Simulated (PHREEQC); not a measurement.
0.67 g of hydrous ferric oxide (600 m²/g; 0.2 weak and 0.005 strong sites per Fe, Dzombak-Morel constants, diffuse double layer) in 1 kg of water with 0.005 mol/kgw of an inert sodium salt and 3.3 mmol/kgw CdCl2, at 25 °C; the pH is set by adding NaOH or the inert anion's acid. Oxygen is held at 0.21 atm. The system is closed to CO2. No solid was allowed to form.

Equilibrium calculation in PHREEQC: ion-association model, wateq4f.dat.

```tsv
pH	Cd sorbed (%)	surface charge σ (C/m²)	surface potential ψ (mV)
3	0.0	0.333	197
3.5	0.0	0.289	…
4	0.0	…	…
4.5	0.1	0.174	166
5	0.5	0.125	150
5.5	1.1	…	131
6	1.9	…	112
6.5	5.5	…	…
7	12.6	0.037	…
7.5	19.3	0.037	89
8	23.2	0.036	89
8.5	24.8	0.036	89
9	25.3	0.035	88
```

Q: What belongs in the gaps?

A: 
- 3.5, surface potential ψ (mV): 191
- 4, surface charge σ (C/m²): 0.231
- 4, surface potential ψ (mV): 181
- 5.5, surface charge σ (C/m²): 0.087
- 6, surface charge σ (C/m²): 0.058
- 6.5, surface charge σ (C/m²): 0.042
- 6.5, surface potential ψ (mV): 96
- 7, surface potential ψ (mV): 90

Along this series the solution becomes supersaturated in solids that the run did not let form, among them Cd(OH)2, CdOHCl. Species that the database lacks are ignored. The oxide is taken as insoluble; below pH 4 it would dissolve.
